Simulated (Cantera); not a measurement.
**Reactions in the system N-O-V**

Source: NASA polynomial tables (part measured, part estimated), evaluated in Cantera. Values are per mole of reaction as written; species without (g) are pure solids or liquids, kept so even where they would boil at 1 bar. VN, VO: taken at fixed stoichiometry.

2 VO + N₂O(g) = 3 O(g) + 2 VN

| T (K) | ΔH° (kJ) | ΔS° (J/K) | ΔG° (kJ) | log10 K |
|---|---|---|---|---|
| 300 | 1095.2 | 259.7 | 1017.3 | -177.12 |
| 598 | 1097.6 | 265.5 | 938.8 | -82.00 |
| 648 | 1097.8 | 265.8 | 925.5 | -74.61 |
| 698 | 1097.9 | 266.0 | 912.2 | -68.27 |
| 748 | 1097.9 | 266.0 | 898.9 | -62.77 |
| 798 | 1097.9 | 266.0 | 885.6 | -57.97 |
